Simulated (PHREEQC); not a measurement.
Predominance of Mn at 25 °C: total Mn 0.0002 mol/kgw, in an inert sodium salt; pH is set by adding NaOH or an inert acid, and the ionic strength runs from 0.10 to 0.24 mol/kgw over the map. No CO2 enters from the air. The second axis is pe, inside the stability field of water, with full redox equilibrium. The run lets Pyrochroite, Pyrolusite, Manganite, Hausmannite, Bixbyite precipitate or redissolve, and no other solid.  Each point names the form that holds most of the Mn.

Equilibrium calculation in PHREEQC: ion-association model, wateq4f.dat.

### Question
At pe = 8, how does the predominant form change with pH (grid from 1 to 12, step 1)?

### Answer
Mn+2 at pH 1 to 7; Bixbyite (solid) at pH 8; Pyrolusite (solid) at pH 9 to 12.

### Question
At pe = 16, how does the predominant form change with pH (grid from 1 to 4, step 1)?

### Answer
Mn+2 at pH 1 to 3; Pyrolusite (solid) at pH 4.

Phases and species missing from the database can't appear, and slow reactions may keep a real system off this map.
